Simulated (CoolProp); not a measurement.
A single-stage vapour-compression cycle with the fluid: evaporating at 230.15 K (dew point), condensing at 291.15 K (bubble point), superheat 2 K, subcooling 2 K, compressor efficiency 0.75, no pressure losses. The same conditions are run with several fluids, on thermodynamics alone (safety and materials aside).

Model: reference Helmholtz-energy equation of state of each fluid (carbonyl sulfide: Lemmon 2006; sulfur dioxide: Gao 2016; CH2F2 (R32): Tillner-Roth 1997; R1123: Akasaka 2020; 1-butene: Lemmon 2005; C3F8 (R218): Lemmon 2006), in CoolProp.

### Question
Rank carbonyl sulfide, sulfur dioxide, CH2F2 (R32), R1123, 1-butene, C3F8 (R218) by cooling COP, highest first.

### Answer
1-butene (2.29), carbonyl sulfide (2.23), sulfur dioxide (2.19), CH2F2 (R32) (2.14), R1123 (1.99), C3F8 (R218) (1.64)

| fluid | pressure ratio | discharge temperature (K) | refrigerating effect (kJ/kg) | volumetric capacity (kJ/m³) |
|---|---|---|---|---|
| carbonyl sulfide | 7.69 | 388.9 | 231 | 1040 |
| sulfur dioxide | 17.1 | 471.2 | 338 | 204 |
| CH2F2 (R32) | 9.02 | 391.0 | 274 | 1200 |
| R1123 | 7.46 | 328.4 | 129 | 1400 |
| 1-butene | 12.9 | 327.4 | 301 | 164 |
| C3F8 (R218) | 9.43 | 291.2 | 47.6 | 367 |

The compression ends wet for: C3F8 (R218).
